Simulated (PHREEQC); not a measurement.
A made-up water analysis in mmol/kgw, 25 °C, pH 2.92, pe 9:

```csv
constituent,mmol/kgw
Na,6.98
K,2.41
Ca,1.33
Mg,0.0811
Cl,4.72
S(6),4.99
Zn,0.00164
Sr,0.317
```

Valence states are taken as typed.

All values are PHREEQC results (ion-association model, phreeqc.dat), not measurements.

Each row changes one thing in this solution. This is a speciation only: nothing precipitates in the calculation.

| case | ionic strength (mol/kgw) | SO4-2 (mol/kgw) | Ca+2 (mol/kgw) | HSO4- (mol/kgw) | CaSO4 (mol/kgw) | Sr+2 (mol/kgw) | SI of Celestite (SrSO4) | SI of Gypsum (CaSO4:2H2O) |
|---|---|---|---|---|---|---|---|---|
| as made | 0.0190 | 0.00417 | 0.00105 | 0.000329 | 0.000273 | 0.000247 | +0.22 | -1.23 |
| S(6) from 4.99 to 9.98 mmol/kgw | ___ | 0.00856 | 0.000916 | 0.000633 | 0.000410 | 0.000212 | +0.39 | ___ |
| K from 2.41 to 4.82 mmol/kgw | 0.0201 | ___ | 0.00106 | 0.000324 | 0.000266 | 0.000249 | +0.21 | -1.24 |
| temperature from 25 to 5 °C at the same typed pH | 0.0193 | 0.00432 | 0.00108 | 0.000231 | 0.000251 | 0.000257 | +0.16 | -1.18 |

Question: Fill in the missing entries.

Answer: 
- S(6) from 4.99 to 9.98 mmol/kgw, ionic strength (mol/kgw): 0.0276
- S(6) from 4.99 to 9.98 mmol/kgw, SI of Gypsum (CaSO4:2H2O): -1.05
- K from 2.41 to 4.82 mmol/kgw, SO4-2 (mol/kgw): 0.00415

Complexes and solids missing from the database can't appear. Some of these states are supersaturated (in Celestite, for instance). At this temperature some constants are extrapolated from 25 °C, and those without enthalpy data are left unchanged.
